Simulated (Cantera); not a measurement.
Feed: 1 mol CuO, a varied amount of HF, 14 mol O2, equilibrated at 13.3 mbar.

Equilibrium computed with Cantera from the NASA thermochemical tables; the gas is ideal and each condensed phase is pure. Candidate condensed phases: Cu, CuF2, CuO, Cu(OH)2, Cu2O, H2O; 27 gas species. Equilibrium is a limit: real reactors are often held back by kinetics, nucleation or transport.

Stable condensed phases, one row left out:

```
T in K \ n(HF) in mol
         5.8 8.2  11  13  15  18  20  23  25  27  30  32
   1900    A   A   A   A   A   A   A   A   A   A   A   A
   1800    A   A   A   A   A   A   A   A   A   A   A   A
   1600    B   A   A   A   A   A   A   A   A   A   A   A
   1500    B   B   B   B   B   A   A   A   A   A   A   A
   1400    B   B   B   B   B   B   B   B   B   B   B   B
   1300    B   B   B   B   B   B   B   B   B   B   B   B
   1200    B   B   B   B   B   B   B   B   B   B   B   B
   1100    C   C   C   C   C   C   C   C   C   C   C   C
   1000    C   C   C   C   C   C   C   C   C   C   C   C
    900    C   C   D   D   D   D   D   D   D   D   D   D
    800    D   D   D   D   D   D   D   D   D   D   D   D
    700    D   D   D   D   D   D   D   D   D   D   D   D
```

A: gas only; B: Cu2O; C: CuO; D: CuF2 + CuO.

**Question.** Give the row for 1700 K.

**Answer.** 5.8: gas only; 8.2: gas only; 11: gas only; 13: gas only; 15: gas only; 18: gas only; 20: gas only; 23: gas only; 25: gas only; 27: gas only; 30: gas only; 32: gas only.
